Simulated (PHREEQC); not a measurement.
0.44 mol of Pyrite (FeS2) reacts with 1 kg of water holding 0.046 mol CaCl2 and 0.0001 mol Na2SO4 at 25 °C by the database's rate law, with log area 0.4 (m² per mol), exponents 0.67, 0.5 (O2) and -0.11 (H+). O2 is buffered at 0.21 atm. The system is closed to CO2. The run lets Gypsum, Fe(OH)3(a), Halite precipitate or redissolve, and no other solid.

Base run: PHREEQC, ion-association model, phreeqc.dat. Each further column changes one thing. The table gives pH.

| time (s) | base | surface area ten times larger |
|---|---|---|
| 20000 | 4.67 | 3.87 |
| 50200 | 4.33 | 3.57 |
| 79600 | 4.17 | 3.42 |
| 126000 | 4.01 | 3.27 |
| 317000 | 3.73 | … |
| 796000 | 3.42 | 2.70 |
| 1260000 | 3.27 | 2.56 |
| 2000000 | 3.12 | 2.42 |
| 5020000 | 2.83 | … |
| 1.26e7 | 2.56 | … |
| 2.00e7 | 2.42 | 1.70 |

Question: Some entries are withheld; supply them.

Answer: 
- 317000, surface area ten times larger: 2.98
- 5020000, surface area ten times larger: 2.14
- 1.26e7, surface area ten times larger: 1.84
